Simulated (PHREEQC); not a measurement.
**Nickel, zinc or cadmium bath**

Consider water at 25 °C with 0.18 mol/kgw CdCl2, 0.03 mol/kgw KCl and 0.0082 mol/kgw FeSO4. Closed to the air; pH follows from the charge balance.

Model: ion-association model, phreeqc.dat, run in PHREEQC.

**Question.** Give the saturation index SI = log(IAP/K) of Cd(OH)2 (Cd(OH)2), Melanterite (FeSO4:7H2O), Sylvite (KCl), before anything precipitates. Which could form?

**Answer.** Cd(OH)2 -5.20; Melanterite -3.34; Sylvite -3.47. All of them are undersaturated. (pH 5.32.)
